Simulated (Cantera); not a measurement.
Cantera with NASA thermochemical tables; ideal gases at 1 bar, condensed phases pure. Values are per mole of reaction as written; species without (g) are pure solids or liquids, kept so even where they would boil at 1 bar.

Q: Between 300 and 1000 K, where is each reaction favourable under standard conditions?
- TiCl2 + 2 HCl(g) ⇌ H2(g) + TiCl4(g)

A: 
- TiCl2 + 2 HCl(g) ⇌ H2(g) + TiCl4(g): ΔG° is -70 kJ at 300 K and -86 kJ at 1000 K; it stays negative (K > 1). ΔH° is -67 kJ and ΔS° 19 J/K at 1000 K.
